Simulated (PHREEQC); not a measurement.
Predominance of Al at 40 °C: total Al 2e-06 mol/kgw, in an inert sodium salt; pH is set by adding NaOH or an inert acid, and the ionic strength runs from 0.10 to 0.56 mol/kgw over the map. No CO2 enters from the air. The second axis is log10 of total F in mol/kgw; Al is present as Al, under 0.21 atm of O2. The run lets Gibbsite precipitate or redissolve, and no other solid.  Each point names the form that holds most of the Al.

Equilibrium calculation in PHREEQC: ion-association model, wateq4f.dat.

```
log total F | pH from 1 to 13 in steps of 1
  -2.6 | D E E E E E E A A A A A A
 -3.02 | D D E E E E B A A A A A A
 -3.43 | F D E E E E B A A A A A A
 -3.85 | F D D D D D B A A A A A A
 -4.27 | F F D D D B B A A A A A A
 -4.68 | C F D D D B B A A A A A A
  -5.1 | C F F F F B B A A A A A A
 -5.52 | C C F F F B B A A A A A A
 -5.93 | C C C C B B B A A A A A A
 -6.35 | C C C C B B B A A A A A A
 -6.77 | C C C C B B B A A A A A A
 -7.18 | C C C C B B B A A A A A A
  -7.6 | C C C C B B B A A A A A A
```

Key: A = Al(OH)4-, B = Gibbsite (solid), C = Al+3, D = AlF2+, E = AlF3 (aq), F = AlF+2.

Phases and species missing from the database can't appear, and slow reactions may keep a real system off this map. At this temperature some constants are extrapolated from 25 °C, and those without enthalpy data are left unchanged. Fluoro complexes past AlF4- and FeF3 are missing from the database.
